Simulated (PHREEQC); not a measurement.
Part of a PHREEQC output (ion-association model, phreeqc.dat) (species under 1e-09 mol/kgw left out):

```
Initial solution 1.

-----------------------------Solution composition------------------------------

	Elements           Molality       Moles

	C(4)              1.300e-04   1.300e-04
	Cl                4.200e-03   4.200e-03
	Mg                2.440e-03   2.440e-03
	Na                1.300e-04   1.300e-04
	S(6)              3.400e-04   3.400e-04

----------------------------Description of solution----------------------------

                                       pH  =   7.837      Charge balance
                                       pe  =   4.000
    Specific Conductance (µS/cm,  32°C)  = 661
                        Density (g/cm³)  =   0.99524
                               Volume (L)  =   1.00503
                        Activity of water  =   1.000
                 Ionic strength (mol/kgw)  =   7.450e-03
                       Mass of water (kg)  =   1.000e+00
                 Total alkalinity (eq/kg)  =   1.300e-04
                       Total CO2 (mol/kg)  =   1.300e-04
                       Temperature (°C)  =  32.00
                  Electrical balance (eq)  =   8.840e-15
 Percent error, 100*(Cat-|An|)/(Cat+|An|)  =   0.00
                               Iterations  =   6
                                  Total H  = 1.110126e+02
                                  Total O  = 5.550797e+01

----------------------------Distribution of species----------------------------

                                               Log       Log       Log    mole V
   Species          Molality    Activity  Molality  Activity     Gamma  cm³/mol

   OH-             1.279e-06   1.165e-06    -5.893    -5.934    -0.041     -3.84
   H+              1.578e-08   1.455e-08    -7.802    -7.837    -0.035      0.00
   H2O             5.551e+01   9.999e-01     1.744    -0.000     0.000     18.11
C(4)          1.300e-04
   HCO3-           1.228e-04   1.123e-04    -3.911    -3.949    -0.039     25.19
   CO2             3.411e-06   3.417e-06    -5.467    -5.466     0.001     34.77
   MgHCO3+         2.474e-06   2.256e-06    -5.607    -5.647    -0.040      5.69
   MgCO3           7.234e-07   7.246e-07    -6.141    -6.140     0.001    -17.09
   CO3-2           5.879e-07   4.119e-07    -6.231    -6.385    -0.155     -4.70
   NaHCO3          7.197e-09   7.210e-09    -8.143    -8.142     0.001      1.80
   NaCO3-          1.408e-09   1.285e-09    -8.851    -8.891    -0.040     -0.43
Cl            4.200e-03
   Cl-             4.200e-03   3.828e-03    -2.377    -2.417    -0.040     18.28
Mg            2.440e-03
   Mg+2            2.353e-03   1.656e-03    -2.628    -2.781    -0.153    -21.90
   MgSO4           8.286e-05   8.300e-05    -4.082    -4.081     0.001      6.08
   MgHCO3+         2.474e-06   2.256e-06    -5.607    -5.647    -0.040      5.69
   MgOH+           8.356e-07   7.663e-07    -6.078    -6.116    -0.038     (0)
   MgCO3           7.234e-07   7.246e-07    -6.141    -6.140     0.001    -17.09
Na            1.300e-04
   Na+             1.299e-04   1.186e-04    -3.886    -3.926    -0.039     -1.07
   NaSO4-          1.217e-07   1.113e-07    -6.915    -6.953    -0.039     13.94
   NaHCO3          7.197e-09   7.210e-09    -8.143    -8.142     0.001      1.80
   NaCO3-          1.408e-09   1.285e-09    -8.851    -8.891    -0.040     -0.43
S(6)          3.400e-04
   SO4-2           2.570e-04   1.793e-04    -3.590    -3.746    -0.156     15.47
   MgSO4           8.286e-05   8.300e-05    -4.082    -4.081     0.001      6.08
   NaSO4-          1.217e-07   1.113e-07    -6.915    -6.953    -0.039     13.94

------------------------------Saturation indices-------------------------------

  Phase               SI** log IAP   log K(305 K,   1 atm)

  CO2(g)           -3.92     -5.47   -1.55  CO2
  H2(g)           -23.74    -26.85   -3.12  H2
  H2O(g)           -1.33     -0.00    1.33  H2O
  Halite           -7.92     -6.34    1.58  NaCl
  O2(g)           -33.53    -36.46   -2.94  O2

**For a gas, SI = log10(fugacity). Fugacity = pressure * phi / 1 atm.
  For ideal gases, phi = 1.
```

Task: What share of the S does its main species hold, and what mean charge does dissolved S carry?

Result: SO4-2 holds 76 % of the S; over all its species the charge per S is -1.51.

This is a speciation only: nothing precipitates in the calculation. Rows of some solids may be left out of the saturation table. The pe isn't typed and stays at its default of 4, so the indices of metals, sulfur and redox gases mean little. Solids whose constants lack an enthalpy keep their 25 °C log K in the table.
